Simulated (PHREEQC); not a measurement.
Na2CO3 is added in steps, without added water, to 1 kg of water holding 3.1 mmol/kgw HF, 1.3 mmol/kgw NaF, 0.07 mmol/kgw H4SiO4 and 30 mmol/kgw H3PO4, at 23 °C. Oxygen is held at 0.21 atm. No CO2 enters from the air. Only these solids could form: SiO2(a), Nahcolite, Natron.

Base run: PHREEQC, ion-association model, wateq4f.dat. Each further column changes one thing. The table gives H2PO4- (mol/kgw).

| Na2CO3 added (mol) | base | HF from 0.0031 to 0.0062 mol/kgw | 0.0017 mol/kgw Na2CO3 added | diluted 5-fold with water | no solid may form |
|---|---|---|---|---|---|
| 0 | 0.0127 | 0.0126 | 0.0141 | 0.00402 | 0.0127 |
| 0.008344 | 0.0210 | 0.0207 | 0.0230 | 0.00298 | 0.0210 |
| 0.01391 | 0.0276 | 0.0268 | 0.0293 | ? | 0.0276 |
| 0.02225 | 0.0267 | ? | 0.0257 | 7.21e-6 | 0.0267 |
| 0.03059 | 0.0215 | 0.0229 | ? | ? | 0.0215 |
| 0.03616 | 0.0178 | 0.0194 | 0.0167 | ? | 0.0178 |
| 0.0445 | 0.0123 | 0.0140 | 0.0112 | ? | 0.0123 |
| 0.05284 | 0.00686 | 0.00869 | 0.00577 | 1.93e-6 | 0.00686 |
| 0.05841 | 0.00339 | 0.00520 | ? | 1.72e-6 | 0.00339 |
| 0.06675 | 0.000460 | 0.000979 | 0.000344 | 1.48e-6 | 0.000460 |
| 0.07509 | 0.000169 | 0.000235 | 0.000150 | 1.31e-6 | 0.000169 |
| 0.08066 | 0.000119 | 0.000150 | 0.000109 | 1.21e-6 | 0.000119 |
| 0.089 | 8.22e-5 | 9.79e-5 | 7.74e-5 | 1.10e-6 | 8.22e-5 |

Question: Fill in the missing entries.

Answer: 
- 0.01391, diluted 5-fold with water: 4.83e-5
- 0.02225, HF from 0.0031 to 0.0062 mol/kgw: 0.0278
- 0.03059, 0.0017 mol/kgw Na2CO3 added: 0.0204
- 0.03059, diluted 5-fold with water: 4.01e-6
- 0.03616, diluted 5-fold with water: 3.13e-6
- 0.0445, diluted 5-fold with water: 2.37e-6
- 0.05841, 0.0017 mol/kgw Na2CO3 added: 0.00242

H3PO4, which wateq4f.dat lacks, is added to it with the constant of phreeqc.dat. SiF6-2 is the database's only silicon fluoride.
